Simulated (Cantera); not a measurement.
A closed system holds: 1 mol SiC, 3.9 mol CO2, 2.4 mol N2, at 1827 °C.

Cantera equilibrium calculation (NASA polynomials, part measured and part estimated; ideal gas, pure solids and liquids). Candidate condensed phases: C, Si, SiC, SiO2, Si2N2O, Si3N4; 34 gas species. The tables hold silica as quartz up to 1696 K and as liquid above; real silica turns to tridymite and cristobalite and melts near 1996 K. Rates play no part.

Question: At 130000 Pa, list the 4 most abundant gas species with their mole fractions, and the condensed phases.

Answer: CO 0.548, N2 0.329, CO2 0.123, SiO 0.000219. Condensed: SiO2(l).
